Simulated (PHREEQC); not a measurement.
Predominance of Cu at 25 °C: total Cu 3e-05 mol/kgw, S(6) 0.049, in an inert sodium salt; pH is set by adding NaOH or an inert acid, and the ionic strength runs from 0.25 to 0.43 mol/kgw over the map. No CO2 enters from the air. The second axis is pe, inside the stability field of water, with full redox equilibrium. Solids allowed: Tenorite, Brochantite, Antlerite, Covellite, Chalcanthite, CuMetal, Cuprite, Chalcocite. Others were left out.  Each point names the form that holds most of the Cu.

Equilibrium calculation in PHREEQC: ion-association model, wateq4f.dat.

### Question
Which form predominates at each of these points? (1) pH 2, pe 1 (Eh 0.06 V); (2) pH 9, pe -7 (Eh -0.41 V); (3) pH 11, pe 2 (Eh 0.12 V).

### Answer
(1) Covellite (solid); (2) Chalcocite (solid); (3) Tenorite (solid).

Phases and species missing from the database can't appear, and slow reactions may keep a real system off this map.
